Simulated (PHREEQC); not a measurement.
Dissolve 0.003 mol/kgw KHCO3, 0.059 mol/kgw Na2HPO4 and 0.00037 mol/kgw KCl at 25 °C. Closed to the air; pH follows from the charge balance.

Equilibrium calculation in PHREEQC: ion-association model, wateq4f.dat.

This is a speciation only: nothing precipitates in the calculation.

What pH does the model give?

pH 8.90.

In which forms is Na present?

Na+ 97 %, NaHPO4- 3.2 % of the Na.

H3PO4, which wateq4f.dat lacks, is added to it with the constant of phreeqc.dat.
